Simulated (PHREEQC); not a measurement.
Solution A (0.024 mol/kgw KH2PO4 and 0.054 mol/kgw NaF) is mixed with solution B (6.4 mmol/kgw K2CO3) at 25 °C; shares are by mass of water, 1 kg in all. Oxygen is held at 0.21 atm. No CO2 enters from the air. Nothing may precipitate in this run.

Equilibrium calculation in PHREEQC: ion-association model, phreeqc.dat.

```json
[
 {"share of solution B": "0", "pH": "5.20", "H2PO4- (mol/kgw)": "0.0235", "CO3-2 (mol/kgw)": "0", "HCO3- (mol/kgw)": "0"},
 {"share of solution B": "0.05", "pH": "…", "H2PO4- (mol/kgw)": "0.0220", "CO3-2 (mol/kgw)": "1.22e-9", "HCO3- (mol/kgw)": "4.56e-5"},
 {"share of solution B": "0.1", "pH": "…", "H2PO4- (mol/kgw)": "0.0203", "CO3-2 (mol/kgw)": "6.09e-9", "HCO3- (mol/kgw)": "0.000138"},
 {"share of solution B": "0.15", "pH": "5.87", "H2PO4- (mol/kgw)": "0.0187", "CO3-2 (mol/kgw)": "1.80e-8", "HCO3- (mol/kgw)": "0.000278"},
 {"share of solution B": "0.2", "pH": "6.01", "H2PO4- (mol/kgw)": "0.0170", "CO3-2 (mol/kgw)": "4.08e-8", "HCO3- (mol/kgw)": "0.000459"},
 {"share of solution B": "0.25", "pH": "6.13", "H2PO4- (mol/kgw)": "0.0154", "CO3-2 (mol/kgw)": "7.91e-8", "HCO3- (mol/kgw)": "0.000678"},
 {"share of solution B": "0.3", "pH": "6.24", "H2PO4- (mol/kgw)": "0.0139", "CO3-2 (mol/kgw)": "1.39e-7", "HCO3- (mol/kgw)": "0.000932"},
 {"share of solution B": "0.35", "pH": "6.34", "H2PO4- (mol/kgw)": "0.0123", "CO3-2 (mol/kgw)": "2.29e-7", "HCO3- (mol/kgw)": "…"},
 {"share of solution B": "0.4", "pH": "6.45", "H2PO4- (mol/kgw)": "0.0108", "CO3-2 (mol/kgw)": "3.61e-7", "HCO3- (mol/kgw)": "0.00154"},
 {"share of solution B": "0.45", "pH": "6.55", "H2PO4- (mol/kgw)": "0.00933", "CO3-2 (mol/kgw)": "5.56e-7", "HCO3- (mol/kgw)": "0.00188"},
 {"share of solution B": "0.5", "pH": "6.66", "H2PO4- (mol/kgw)": "0.00788", "CO3-2 (mol/kgw)": "8.45e-7", "HCO3- (mol/kgw)": "0.00226"},
 {"share of solution B": "0.55", "pH": "6.78", "H2PO4- (mol/kgw)": "0.00645", "CO3-2 (mol/kgw)": "1.29e-6", "HCO3- (mol/kgw)": "0.00266"},
 {"share of solution B": "0.6", "pH": "6.91", "H2PO4- (mol/kgw)": "0.00505", "CO3-2 (mol/kgw)": "2.01e-6", "HCO3- (mol/kgw)": "0.00310"},
 {"share of solution B": "0.65", "pH": "7.07", "H2PO4- (mol/kgw)": "0.00367", "CO3-2 (mol/kgw)": "3.30e-6", "HCO3- (mol/kgw)": "0.00356"},
 {"share of solution B": "0.7", "pH": "7.29", "H2PO4- (mol/kgw)": "0.00233", "CO3-2 (mol/kgw)": "6.12e-6", "HCO3- (mol/kgw)": "0.00405"},
 {"share of solution B": "0.75", "pH": "7.66", "H2PO4- (mol/kgw)": "0.00103", "CO3-2 (mol/kgw)": "1.60e-5", "HCO3- (mol/kgw)": "0.00457"},
 {"share of solution B": "0.8", "pH": "8.97", "H2PO4- (mol/kgw)": "4.97e-5", "CO3-2 (mol/kgw)": "0.000329", "HCO3- (mol/kgw)": "0.00473"},
 {"share of solution B": "0.85", "pH": "9.78", "H2PO4- (mol/kgw)": "…", "CO3-2 (mol/kgw)": "0.00162", "HCO3- (mol/kgw)": "0.00367"},
 {"share of solution B": "0.9", "pH": "10.20", "H2PO4- (mol/kgw)": "1.52e-6", "CO3-2 (mol/kgw)": "0.00298", "HCO3- (mol/kgw)": "0.00261"},
 {"share of solution B": "0.95", "pH": "10.56", "H2PO4- (mol/kgw)": "3.31e-7", "CO3-2 (mol/kgw)": "0.00429", "HCO3- (mol/kgw)": "0.00167"},
 {"share of solution B": "1", "pH": "10.92", "H2PO4- (mol/kgw)": "0", "CO3-2 (mol/kgw)": "0.00544", "HCO3- (mol/kgw)": "0.000958"}
]
```

Question: Complete the blanks.

Answer: 
- 0.05, pH: 5.47
- 0.1, pH: 5.69
- 0.35, HCO3- (mol/kgw): 0.00122
- 0.85, H2PO4- (mol/kgw): 5.91e-6

Complexes and solids missing from the database can't appear.
